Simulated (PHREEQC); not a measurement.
A made-up water analysis in mg/L, 40 °C, pH 3.67, pe 11.1: Na 149; K 122; Ca 11.3; Mg 13.6; Cl 49; S(6) as SO4 784; Al 67.7; Cu(2) 0.132.

Valence states are taken as typed.

Computed with PHREEQC (ion-association model, wateq4f.dat).

Task: Give the saturation index SI = log(IAP/K) of Boehmite (AlOOH), Gypsum (CaSO4:2H2O), Epsomite (MgSO4:7H2O), Gibbsite (Al(OH)3), before anything precipitates. Which could form?

Result: Boehmite -0.44; Gypsum -1.85; Epsomite -4.17; Gibbsite -0.15. All of them are undersaturated. (pH 3.67.)

Away from 25 °C the constants follow the database's enthalpies or fits; those with neither stay at their 25 °C values.
